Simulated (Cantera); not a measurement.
Input (Python, Cantera):

```python
import numpy as np
import cantera as ct

gas = ct.Solution("gri30.yaml")
gas.TPX = 575, 13332, {'C2H4': 1, 'O2': 2.14, 'N2': 8.06}
flame = ct.FreeFlame(gas, width=0.16)
flame.set_refine_criteria(ratio=3, slope=0.08, curve=0.16)
flame.transport_model = "mixture-averaged"
flame.solve(loglevel=0, auto=True)
z, T = flame.grid, flame.T
thick = (T[-1] - T[0]) / np.gradient(T, z).max()
show = ['C2H4', 'O2', 'CO2', 'N2O', 'CH2O', 'CH2']
print(f"laminar burning velocity  {flame.velocity[0] * 100:.3f} cm/s")
print(f"burnt temperature         {T[-1]:.1f} K")
print(f"thermal thickness         {thick * 1e3:.4f} mm")
print(f"grid points               {len(z)}")
z0 = z[flame.heat_release_rate.argmax()]
print(f"{'z/mm':>9s}{'T/K':>9s}{'u/(m/s)':>9s}" + "".join(f"{s:>11s}" for s in show))
rows = []
for k in (-3, -2, -1.5, -1, -0.5, -0.25, 0, 0.25, 0.5, 1, 2, 4, 8):
    zz = z0 + k * thick
    rows.append([k * thick, np.interp(zz, z, T), np.interp(zz, z, flame.velocity),
                 *(np.interp(zz, z, flame.X[gas.species_index(s)]) for s in show)])
    print(f"{rows[-1][0] * 1e3:9.3f}{rows[-1][1]:9.1f}{rows[-1][2]:9.3f}" + "".join(f"{x:11.3e}" for x in rows[-1][3:]))
```

Result:

```
laminar burning velocity  277.284 cm/s
burnt temperature         2371.2 K
thermal thickness         1.6321 mm
grid points               169
     z/mm      T/K  u/(m/s)       C2H4         O2        CO2        N2O       CH2O        CH2
   -4.896    575.0    2.774  8.926e-02  1.910e-01  1.429e-09  1.610e-16  1.407e-08  2.205e-18
   -3.264    575.1    2.776  8.918e-02  1.908e-01  4.726e-08  5.420e-15  4.176e-07  6.714e-15
   -2.448    575.7    2.784  8.902e-02  1.905e-01  5.266e-07  6.133e-14  3.955e-06  1.096e-12
   -1.632    585.3    2.845  8.834e-02  1.888e-01  1.447e-05  1.736e-12  6.938e-05  7.798e-10
   -0.816    821.9    4.085  7.716e-02  1.671e-01  1.095e-03  1.658e-10  1.456e-03  3.140e-06
   -0.408   1223.5    6.241  5.234e-02  1.268e-01  4.590e-03  1.084e-09  2.105e-03  2.550e-05
    0.000   1643.5    8.616  2.055e-02  7.923e-02  1.069e-02  3.913e-09  1.080e-03  1.156e-04
    0.408   1941.9   10.350  3.795e-03  4.342e-02  1.823e-02  6.822e-09  3.741e-04  2.000e-04
    0.816   2096.9   11.232  3.321e-04  2.272e-02  2.628e-02  8.493e-09  1.331e-04  1.190e-04
    1.632   2168.9   11.598  6.878e-07  8.174e-03  4.016e-02  9.529e-09  5.993e-06  5.553e-06
    3.264   2184.0   11.630  4.914e-12  4.282e-03  5.234e-02  7.335e-09  4.745e-09  4.395e-09
    6.528   2191.3   11.651  3.606e-17  3.754e-03  5.595e-02  6.669e-09  1.381e-10  2.086e-13
   13.057   2200.0   11.688  1.397e-21  3.583e-03  5.630e-02  6.808e-09  1.400e-10  1.099e-15
```

Model: GRI-Mech 3.0 (53 species, 325 reactions), integrated in Cantera. GRI-Mech 3.0 was tuned for natural gas; its chemistry of ethylene as a main component is partial and can be far from experiment. Burning velocities carry a grid error of a few per cent, more on coarse grids.
